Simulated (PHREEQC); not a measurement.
Part of a PHREEQC output (ion-association model, phreeqc.dat) (species under 1e-09 mol/kgw left out):

```
Initial solution 1.

-----------------------------Solution composition------------------------------

	Elements           Molality       Moles

	Fe(2)             3.500e-02   3.500e-02
	S(6)              4.800e-02   4.800e-02
	Zn                1.300e-02   1.300e-02

----------------------------Description of solution----------------------------

                                       pH  =   5.457      Charge balance
                                       pe  =   4.000
    Specific Conductance (µS/cm,  53°C)  = 7634
                        Density (g/cm³)  =   0.99400
                               Volume (L)  =   1.01349
                        Activity of water  =   0.999
                 Ionic strength (mol/kgw)  =   9.948e-02
                       Mass of water (kg)  =   1.000e+00
                 Total alkalinity (eq/kg)  =   7.208e-17
                       Temperature (°C)  =  53.00
                  Electrical balance (eq)  =   3.055e-15
 Percent error, 100*(Cat-|An|)/(Cat+|An|)  =   0.00
                               Iterations  =  11
                                  Total H  = 1.110125e+02
                                  Total O  = 5.569823e+01

----------------------------Distribution of species----------------------------

                                               Log       Log       Log    mole V
   Species          Molality    Activity  Molality  Activity     Gamma  cm³/mol

   H+              4.267e-06   3.491e-06    -5.370    -5.457    -0.087      0.00
   OH-             2.485e-08   1.868e-08    -7.605    -7.729    -0.124     -3.37
   H2O             5.551e+01   9.988e-01     1.744    -0.001     0.000     18.26
Fe(2)         3.500e-02
   Fe+2            1.835e-02   7.038e-03    -1.736    -2.153    -0.416    -20.14
   FeSO4           1.664e-02   1.703e-02    -1.779    -1.769     0.010     -1.96
   FeOH+           5.570e-06   4.312e-06    -5.254    -5.365    -0.111     (0)
   FeHSO4+         6.215e-07   4.792e-07    -6.207    -6.319    -0.113     (0)
S(6)          4.800e-02
   SO4-2           2.395e-02   8.522e-03    -1.621    -2.069    -0.449     17.47
   FeSO4           1.664e-02   1.703e-02    -1.779    -1.769     0.010     -1.96
   ZnSO4           5.562e-03   5.691e-03    -2.255    -2.245     0.010     18.52
   Zn(SO4)2-2      9.159e-04   3.237e-04    -3.038    -3.490    -0.452      5.17
   HSO4-           7.346e-06   5.664e-06    -5.134    -5.247    -0.113     41.65
   FeHSO4+         6.215e-07   4.792e-07    -6.207    -6.319    -0.113     (0)
Zn            1.300e-02
   Zn+2            6.515e-03   2.339e-03    -2.186    -2.631    -0.445    -26.17
   ZnSO4           5.562e-03   5.691e-03    -2.255    -2.245     0.010     18.52
   Zn(SO4)2-2      9.159e-04   3.237e-04    -3.038    -3.490    -0.452      5.17
   ZnOH+           6.634e-06   5.115e-06    -5.178    -5.291    -0.113     (0)
   Zn(OH)2         2.357e-09   2.411e-09    -8.628    -8.618     0.010     (0)

------------------------------Saturation indices-------------------------------

  Phase               SI** log IAP   log K(326 K,   1 atm)

  H2(g)           -19.04    -22.17   -3.14  H2
  H2O(g)           -0.85     -0.00    0.85  H2O
  Melanterite      -2.30     -4.23   -1.93  FeSO4:7H2O
  O2(g)           -36.73    -39.77   -3.04  O2
  Zn(OH)2(e)       -3.22      8.28   11.50  Zn(OH)2

**For a gas, SI = log10(fugacity). Fugacity = pressure * phi / 1 atm.
  For ideal gases, phi = 1.
```

Problem. What share of the Fe does its main species hold, and what mean charge does dissolved Fe carry?

Solution. Fe+2 holds 52 % of the Fe; over all its species the charge per Fe is 1.05.

No solid was allowed to form. Complexes and solids missing from the database can't appear. Constants without temperature data keep their 25 °C values here. Rows of some solids may be left out of the saturation table. The pe isn't typed and stays at its default of 4, so the indices of metals, sulfur and redox gases mean little. Solids whose constants lack an enthalpy keep their 25 °C log K in the table.
